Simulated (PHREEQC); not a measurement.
PHREEQC input (ion-association model, wateq4f.dat):

```
SOLUTION_SPECIES
  PO4-3 + 3H+ = H3PO4  # constants of phreeqc.dat
    -log_k 21.721
    -delta_h -10.1 kJ
SOLUTION 1
  temp 25
  units mmol/kgw
  pH 7 charge
  P 6.9
  Na 20.7
END
```

Output (species under 1e-10 mol/kgw left out):

```
Initial solution 1.

-----------------------------Solution composition------------------------------

	Elements           Molality       Moles

	Na                2.070e-02   2.070e-02
	P                 6.900e-03   6.900e-03

----------------------------Description of solution----------------------------

                                       pH  =  11.615      Charge balance
                                       pe  =   4.000
                        Activity of water  =   0.999
                 Ionic strength (mol/kgw)  =   3.139e-02
                       Mass of water (kg)  =   1.000e+00
                 Total alkalinity (eq/kg)  =   1.380e-02
                       Temperature (°C)  =  25.00
                  Electrical balance (eq)  =  -5.585e-11
 Percent error, 100*(Cat-|An|)/(Cat+|An|)  =  -0.00
                               Iterations  =   9
                                  Total H  = 1.110222e+02
                                  Total O  = 5.553872e+01

----------------------------Distribution of species----------------------------

                                               Log       Log       Log    mole V
   Species          Molality    Activity  Molality  Activity     Gamma  cm³/mol

   OH-             4.903e-03   4.124e-03    -2.310    -2.385    -0.075     (0)
   H2O             5.551e+01   9.994e-01     1.744    -0.000     0.000     18.07
Na            2.070e-02
   Na+             2.060e-02   1.749e-02    -1.686    -1.757    -0.071     (0)
   NaHPO4-         1.007e-04   8.596e-05    -3.997    -4.066    -0.069     (0)
P             6.900e-03
   HPO4-2          4.802e-03   2.520e-03    -2.319    -2.599    -0.280     (0)
   PO4-3           1.998e-03   4.683e-04    -2.700    -3.329    -0.630     (0)
   NaHPO4-         1.007e-04   8.596e-05    -3.997    -4.066    -0.069     (0)
   H2PO4-          1.154e-07   9.846e-08    -6.938    -7.007    -0.069     (0)

------------------------------Saturation indices-------------------------------

  Phase               SI** log IAP   log K(298 K,   1 atm)

  H2(g)           -31.23    -34.38   -3.15  H2
  H2O(g)           -1.51     -0.00    1.51  H2O
  O2(g)           -20.73    -23.62   -2.89  O2

**For a gas, SI = log10(fugacity). Fugacity = pressure * phi / 1 atm.
  For ideal gases, phi = 1.
```

Precipitation was switched off in this run. Complexes and solids missing from the database can't appear. H3PO4, which wateq4f.dat lacks, is added to it with the constant of phreeqc.dat. Rows of some solids may be left out of the saturation table. The pe isn't typed and stays at its default of 4, so the indices of metals, sulfur and redox gases mean little.
